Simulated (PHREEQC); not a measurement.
Part of a PHREEQC output (ion-association model, wateq4f.dat) (species under 1e-09 mol/kgw left out):

```
Initial solution 1.

-----------------------------Solution composition------------------------------

	Elements           Molality       Moles

	Cl                5.000e-01   5.000e-01
	Cs                1.800e-02   1.800e-02
	Na                1.152e-02   1.152e-02
	Si                2.600e-04   2.600e-04
	Tma               5.000e-01   5.000e-01

----------------------------Description of solution----------------------------

                                       pH  =  11.067      Charge balance
                                       pe  =   4.000
                        Activity of water  =   0.982
                 Ionic strength (mol/kgw)  =   5.296e-01
                       Mass of water (kg)  =   1.000e+00
                 Total alkalinity (eq/kg)  =   2.952e-02
                       Temperature (°C)  =  70.00
                  Electrical balance (eq)  =  -2.498e-15
 Percent error, 100*(Cat-|An|)/(Cat+|An|)  =  -0.00
                               Iterations  =  10
                                  Total H  = 1.110424e+02
                                  Total O  = 5.553647e+01

----------------------------Distribution of species----------------------------

                                               Log       Log       Log    mole V
   Species          Molality    Activity  Molality  Activity     Gamma  cm³/mol

   OH-             2.921e-02   1.765e-02    -1.534    -1.753    -0.219     (0)
   H2O             5.551e+01   9.820e-01     1.744    -0.008     0.000     18.43
Cl            5.000e-01
   Cl-             5.000e-01   3.077e-01    -0.301    -0.512    -0.211     (0)
Cs            1.800e-02
   Cs+             1.800e-02   1.285e-02    -1.745    -1.891    -0.146     (0)
Na            1.152e-02
   Na+             1.152e-02   7.869e-03    -1.939    -2.104    -0.166     (0)
Si            2.600e-04
   H3SiO4-         2.090e-04   1.303e-04    -3.680    -3.885    -0.205     (0)
   H2SiO4-2        4.900e-05   9.782e-06    -4.310    -5.010    -0.700     (0)
   H4SiO4          2.035e-06   2.299e-06    -5.691    -5.639     0.053     (0)
Tma           5.000e-01
   Tma+            5.000e-01   3.117e-01    -0.301    -0.506    -0.205     (0)

------------------------------Saturation indices-------------------------------

  Phase               SI** log IAP   log K(343 K,   1 atm)

  Chalcedony       -2.53     -5.62   -3.10  SiO2
  Cristobalite     -2.56     -5.62   -3.06  SiO2
  H2(g)           -30.13    -33.45   -3.32  H2
  H2O(g)           -0.51     -0.01    0.50  H2O
  Halite           -4.29     -2.62    1.67  NaCl
  O2(g)            -9.78    -12.87   -3.09  O2
  Quartz           -2.22     -5.62   -3.40  SiO2
  Silicagel        -3.03     -5.62   -2.59  SiO2
  SiO2(a)          -3.23     -5.62   -2.39  SiO2

**For a gas, SI = log10(fugacity). Fugacity = pressure * phi / 1 atm.
  For ideal gases, phi = 1.
```

Question: What share of the Si does its main species hold, and what mean charge does dissolved Si carry?

Answer: H3SiO4- holds 80 % of the Si; over all its species the charge per Si is -1.18.

This is a speciation only: nothing precipitates in the calculation. (CH3)4N+ isn't in the database: it is added as a free cation with an ion size of 4 Å. Away from 25 °C the constants follow the database's enthalpies or fits; those with neither stay at their 25 °C values. Rows of some solids may be left out of the saturation table. The pe isn't typed and stays at its default of 4, so the indices of metals, sulfur and redox gases mean little. Solids whose constants lack an enthalpy keep their 25 °C log K in the table.
